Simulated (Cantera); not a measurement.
**Gas-phase reforming**

An isothermal, constant-pressure homogeneous reactor starts with 22.2 % CH4, 35.6 % H2O, 42.2 % H2, at 1623 K and 16.0 bar.

Cantera simulation using GRI-Mech 3.0 (53 species, 325 reactions); the numbers are that mechanism's predictions, not measurements. The pressure lies above the range GRI-Mech 3.0 was tuned for (to about 10 atm).

```tsv
t (s)	x CH4	x H2O	x H2	x CH3	x CH2	x CH2O	x H2O2
0.000300	0.220	0.355	0.424	9.93e-5	1.99e-9	1.61e-6	<1e-12
0.000911	0.215	0.354	0.428	9.83e-5	2.04e-9	1.60e-6	<1e-12
0.00277	0.203	0.351	0.438	9.46e-5	2.19e-9	1.52e-6	<1e-12
0.00840	0.180	0.344	0.457	8.76e-5	2.50e-9	1.38e-6	<1e-12
0.0255	0.161	0.337	0.475	8.18e-5	2.72e-9	1.26e-6	<1e-12
0.0775	0.156	0.325	0.487	7.85e-5	2.54e-9	1.16e-6	<1e-12
0.235	0.145	0.298	0.514	7.13e-5	2.10e-9	9.76e-7	<1e-12
0.714	0.121	0.250	0.564	5.70e-5	1.44e-9	7.38e-7	<1e-12
2.17	0.0837	0.191	0.631	3.72e-5	8.17e-10	6.04e-7	<1e-12
6.59	0.0431	0.138	0.696	1.83e-5	3.66e-10	6.30e-7	<1e-12
20.0	0.0133	0.102	0.740	5.44e-6	1.04e-10	7.17e-7	<1e-12
```
x: mole fraction; the columns are a selection and need not sum to one.

Equilibrium at this temperature and pressure: CH4 0.000209, H2O 0.0871, H2 0.759, CH3 8.49e-8, CH2 1.62e-12, CH2O 7.69e-7, H2O2 <1e-12 (gas phase only).
